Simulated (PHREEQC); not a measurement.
Part of a PHREEQC output (ion-association model, phreeqc.dat) (species under 1e-09 mol/kgw left out):

```
Initial solution 1.

-----------------------------Solution composition------------------------------

	Elements           Molality       Moles

	Cl                6.250e-02   6.250e-02
	Fe(3)             5.500e-03   5.500e-03
	S(6)              9.300e-03   9.300e-03
	Zn                2.300e-02   2.300e-02

----------------------------Description of solution----------------------------

                                       pH  =   1.853      Charge balance
                                       pe  =   4.000
    Specific Conductance (µS/cm,  25°C)  = 10667
                        Density (g/cm³)  =   1.00123
                               Volume (L)  =   1.00371
                        Activity of water  =   0.998
                 Ionic strength (mol/kgw)  =   9.462e-02
                       Mass of water (kg)  =   1.000e+00
                 Total alkalinity (eq/kg)  =  -2.960e-02
                       Temperature (°C)  =  25.00
                  Electrical balance (eq)  =  -1.337e-14
 Percent error, 100*(Cat-|An|)/(Cat+|An|)  =  -0.00
                               Iterations  =  13
                                  Total H  = 1.110316e+02
                                  Total O  = 5.554370e+01

----------------------------Distribution of species----------------------------

                                               Log       Log       Log    mole V
   Species          Molality    Activity  Molality  Activity     Gamma  cm³/mol

   H+              1.696e-02   1.404e-02    -1.771    -1.853    -0.082      0.00
   H2O             5.551e+01   9.981e-01     1.744    -0.001     0.000     18.07
Cl            6.250e-02
   Cl-             6.023e-02   4.641e-02    -1.220    -1.333    -0.113     18.33
   ZnCl+           1.235e-03   9.551e-04    -2.908    -3.020    -0.112    -14.06
   FeCl+2          7.803e-04   2.988e-04    -3.108    -3.525    -0.417     (0)
   FeCl2+          7.873e-05   6.193e-05    -4.104    -4.208    -0.104     (0)
   ZnCl2           4.541e-05   4.641e-05    -4.343    -4.333     0.009    102.03
   ZnCl3-          3.126e-06   2.417e-06    -5.505    -5.617    -0.112     16.51
   FeCl3           2.812e-07   2.874e-07    -6.551    -6.541     0.009     (0)
   ZnCl4-2         1.468e-07   5.621e-08    -6.833    -7.250    -0.417    146.51
Fe(3)         5.500e-03
   FeSO4+          2.898e-03   2.280e-03    -2.538    -2.642    -0.104     (0)
   Fe+3            1.170e-03   2.132e-04    -2.932    -3.671    -0.739     (0)
   FeCl+2          7.803e-04   2.988e-04    -3.108    -3.525    -0.417     (0)
   FeOH+2          2.556e-04   9.786e-05    -3.592    -4.009    -0.417     (0)
   FeHSO4+2        2.265e-04   8.571e-05    -3.645    -4.067    -0.422     (0)
   FeCl2+          7.873e-05   6.193e-05    -4.104    -4.208    -0.104     (0)
   Fe(SO4)2-       6.203e-05   4.865e-05    -4.207    -4.313    -0.106     (0)
   Fe2(OH)2+4      1.257e-05   2.577e-07    -4.901    -6.589    -1.688     (0)
   Fe(OH)2+        2.910e-06   2.304e-06    -5.536    -5.638    -0.102     (0)
   FeCl3           2.812e-07   2.874e-07    -6.551    -6.541     0.009     (0)
   Fe3(OH)4+5      5.385e-08   1.241e-10    -7.269    -9.906    -2.638     (0)
S(6)          9.300e-03
   FeSO4+          2.898e-03   2.280e-03    -2.538    -2.642    -0.104     (0)
   SO4-2           2.570e-03   9.754e-04    -2.590    -3.011    -0.421     15.55
   ZnSO4           1.711e-03   1.748e-03    -2.767    -2.757     0.009     21.71
   HSO4-           1.697e-03   1.331e-03    -2.770    -2.876    -0.106     40.53
   FeHSO4+2        2.265e-04   8.571e-05    -3.645    -4.067    -0.422     (0)
   Fe(SO4)2-       6.203e-05   4.865e-05    -4.207    -4.313    -0.106     (0)
   Zn(SO4)2-2      3.663e-05   1.386e-05    -4.436    -4.858    -0.422    -11.40
Zn            2.300e-02
   Zn+2            1.997e-02   7.646e-03    -1.700    -2.117    -0.417    -24.70
   ZnSO4           1.711e-03   1.748e-03    -2.767    -2.757     0.009     21.71
   ZnCl+           1.235e-03   9.551e-04    -2.908    -3.020    -0.112    -14.06
   ZnCl2           4.541e-05   4.641e-05    -4.343    -4.333     0.009    102.03
   Zn(SO4)2-2      3.663e-05   1.386e-05    -4.436    -4.858    -0.422    -11.40
   ZnCl3-          3.126e-06   2.417e-06    -5.505    -5.617    -0.112     16.51
   ZnCl4-2         1.468e-07   5.621e-08    -6.833    -7.250    -0.417    146.51

------------------------------Saturation indices-------------------------------

  Phase               SI** log IAP   log K(298 K,   1 atm)

  Fe(OH)3(a)       -3.01      1.88    4.89  Fe(OH)3
  Goethite          2.89      1.89   -1.00  FeOOH
  H2(g)           -11.75    -14.86   -3.10  H2
  H2O(g)           -1.50     -0.00    1.50  H2O
  Hematite          7.78      3.77   -4.01  Fe2O3
  O2(g)           -59.78    -62.67   -2.89  O2
  Zn(OH)2(e)       -9.91      1.59   11.50  Zn(OH)2

**For a gas, SI = log10(fugacity). Fugacity = pressure * phi / 1 atm.
  For ideal gases, phi = 1.
```

Task: What share of the Zn does its main species hold, and what mean charge does dissolved Zn carry?

Result: Zn+2 holds 87 % of the Zn; over all its species the charge per Zn is 1.79.

No solid was allowed to form. The solution is supersaturated, for example in Hematite (slow to form), Goethite (slow to form), so a real one may precipitate; this is no full list. Rows of some solids may be left out of the saturation table. The pe isn't typed and stays at its default of 4, so the indices of metals, sulfur and redox gases mean little. The printed conductance leaves out ions that have no diffusion coefficient in the database.
